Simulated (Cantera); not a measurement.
**Si2H6 + CO2 + H2 (silicon oxide and oxynitride deposition)**

Input: 1 mol Si2H6, 0.33 mol CO2, 1.7 mol H2.

Method: chemical equilibrium by Gibbs-energy minimisation in Cantera with the NASA 1993 tables (ideal gas, pure condensed phases). Candidate condensed phases: C, C6H6, C7H8, C8H18, H2O, Si, SiC, SiO2; 123 gas species. The feed counts by its element totals alone. Mutual solubility and eutectic melting of coexisting phases are not modelled. The tables hold silica as quartz up to 1696 K and as liquid above; real silica turns to tridymite and cristobalite and melts near 1996 K. The numbers say what is thermodynamically allowed, not how fast it happens.

Stable condensed phases:

```
T in °C \ P in Pa
              5     21     85    350   1400   5900  24000 100000
   1152       A      A      A      B      B      B      B      B
   1052       A      B      B      B      B      B      B      B
    952       B      B      B      B      B      B      B      B
    852       B      B      B      B      B      B      B      B
    752       B      B      B      B      B      B      B      B
    652       B      B      B      B      B      B      B      B
    552       B      B      B      B      B      B      B      B
    452       B      B      B      B      B      B      B      B
    352       B      B      B      B      B      B      B      B
    252       B      B      B      B      B      B      B      B
```

A: Si + SiC; B: Si + SiC + SiO2.
